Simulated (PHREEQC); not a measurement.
PHREEQC input (ion-association model, phreeqc.dat):

```
SOLUTION 1
  temp 3.8
  units mol/kgw
  pH 7 charge
  Cl 0.972
  Mg 0.056
  C(4) 0.00012
  Na 0.86012
END
```

Output:

```
Initial solution 1.

-----------------------------Solution composition------------------------------

	Elements           Molality       Moles

	C(4)              1.200e-04   1.200e-04
	Cl                9.720e-01   9.720e-01
	Mg                5.600e-02   5.600e-02
	Na                8.601e-01   8.601e-01

----------------------------Description of solution----------------------------

                                       pH  =   7.776      Charge balance
                                       pe  =   4.000
    Specific Conductance (µS/cm,   4°C)  = 43400
                        Density (g/cm³)  =   1.04023
                               Volume (L)  =   1.01478
                        Activity of water  =   0.968
                 Ionic strength (mol/kgw)  =   1.028e+00
                       Mass of water (kg)  =   1.000e+00
                 Total alkalinity (eq/kg)  =   1.200e-04
                       Total CO2 (mol/kg)  =   1.200e-04
                       Temperature (°C)  =   3.80
                  Electrical balance (eq)  =   1.530e-10
 Percent error, 100*(Cat-|An|)/(Cat+|An|)  =   0.00
                               Iterations  =   6
                                  Total H  = 1.110126e+02
                                  Total O  = 5.550658e+01

----------------------------Distribution of species----------------------------

                                               Log       Log       Log    mole V
   Species          Molality    Activity  Molality  Activity     Gamma  cm³/mol

   OH-             1.642e-07   9.618e-08    -6.785    -7.017    -0.232     -3.78
   H+              2.239e-08   1.675e-08    -7.650    -7.776    -0.126      0.00
   H2O             5.551e+01   9.679e-01     1.744    -0.014     0.000     18.02
C(4)          1.200e-04
   HCO3-           8.124e-05   5.368e-05    -4.090    -4.270    -0.180     26.13
   NaHCO3          1.733e-05   2.195e-05    -4.761    -4.659     0.103      1.80
   MgHCO3+         1.728e-05   1.051e-05    -4.763    -4.978    -0.216      4.84
   CO2             2.487e-06   3.151e-06    -5.604    -5.502     0.103     33.30
   MgCO3           8.169e-07   1.035e-06    -6.088    -5.985     0.103    -17.06
   CO3-2           4.508e-07   8.596e-08    -6.346    -7.066    -0.720     -4.03
   NaCO3-          4.038e-07   3.235e-07    -6.394    -6.490    -0.096      0.69
   (CO2)2          6.515e-14   8.255e-14   -13.186   -13.083     0.103     66.59
Cl            9.720e-01
   Cl-             9.720e-01   5.990e-01    -0.012    -0.223    -0.210     17.70
H(0)          3.936e-27
   H2              1.968e-27   2.493e-27   -26.706   -26.603     0.103     28.64
Mg            5.600e-02
   Mg+2            5.598e-02   1.747e-02    -1.252    -1.758    -0.506    -19.60
   MgHCO3+         1.728e-05   1.051e-05    -4.763    -4.978    -0.216      4.84
   MgCO3           8.169e-07   1.035e-06    -6.088    -5.985     0.103    -17.06
   MgOH+           6.734e-07   4.668e-07    -6.172    -6.331    -0.159     (0)
Na            8.601e-01
   Na+             8.601e-01   6.391e-01    -0.065    -0.194    -0.129     -1.58
   NaHCO3          1.733e-05   2.195e-05    -4.761    -4.659     0.103      1.80
   NaCO3-          4.038e-07   3.235e-07    -6.394    -6.490    -0.096      0.69
   NaOH            4.851e-18   6.146e-18   -17.314   -17.211     0.103     (0)
O(0)          0.000e+00
   O2              0.000e+00   0.000e+00   -46.670   -46.567     0.103     28.11

------------------------------Saturation indices-------------------------------

  Phase               SI** log IAP   log K(276 K,   1 atm)

  CO2(g)           -4.33     -5.50   -1.17  CO2
  H2(g)           -23.57    -26.60   -3.03  H2
  H2O(g)           -2.11     -0.01    2.09  H2O
  Halite           -1.97     -0.42    1.55  NaCl
  O2(g)           -43.87    -46.57   -2.70  O2

**For a gas, SI = log10(fugacity). Fugacity = pressure * phi / 1 atm.
  For ideal gases, phi = 1.
```

No solid was allowed to form. Caution: at this ionic strength the ion-association model is outside its range; a Pitzer model would be the better tool where its parameters exist. Away from 25 °C the constants follow the database's enthalpies or fits; those with neither stay at their 25 °C values. Rows of some solids may be left out of the saturation table. The pe isn't typed and stays at its default of 4, so the indices of metals, sulfur and redox gases mean little. Solids whose constants lack an enthalpy keep their 25 °C log K in the table.
